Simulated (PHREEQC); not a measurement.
3.2 g of hydrous ferric oxide (600 m²/g; 0.2 weak and 0.005 strong sites per Fe, Dzombak-Morel constants, diffuse double layer) in 1 kg of water with 0.1 mol/kgw of an inert sodium salt and 0.0029 mol/kgw CdCl2 and 6.3e-05 mol/kgw Ag2SO4, at 25 °C; the pH is set by adding NaOH or the inert anion's acid. Oxygen is held at 0.21 atm. The system is closed to CO2. Nothing may precipitate in this run.

Base run: PHREEQC, ion-association model, wateq4f.dat. Each further column changes one thing. The table gives Ag sorbed (%).

```csv
pH,base,no electrostatic term (-no_edl),background salt from 0.1 to 0.01 mol/kgw,oxide from 3.2 to 16 g/kgw
4,0.0,0.0,0.1,0.2
4.5,0.2,0.0,?,1.0
5.5,0.7,0.0,0.9,4.3
6,0.6,0.0,0.7,4.0
7,2.0,0.7,?,?
7.5,4.4,?,3.6,33.8
8.5,20.6,28.4,16.7,82.7
9,39.7,44.7,35.4,93.6
10,79.4,58.0,?,99.2
10.5,88.9,59.3,91.5,99.7
11.5,94.8,?,97.8,99.9
12,94.8,64.4,98.0,100.0
```

Question: Some entries are withheld; supply them.

Answer: 
- 4.5, background salt from 0.1 to 0.01 mol/kgw: 0.3
- 7, background salt from 0.1 to 0.01 mol/kgw: 1.7
- 7, oxide from 3.2 to 16 g/kgw: 14.4
- 7.5, no electrostatic term (-no_edl): 3.4
- 10, background salt from 0.1 to 0.01 mol/kgw: 80.6
- 11.5, no electrostatic term (-no_edl): 61.0

In at least one series the solution becomes supersaturated in solids that the run did not let form, among them Cd(OH)2, Cerargyrite.
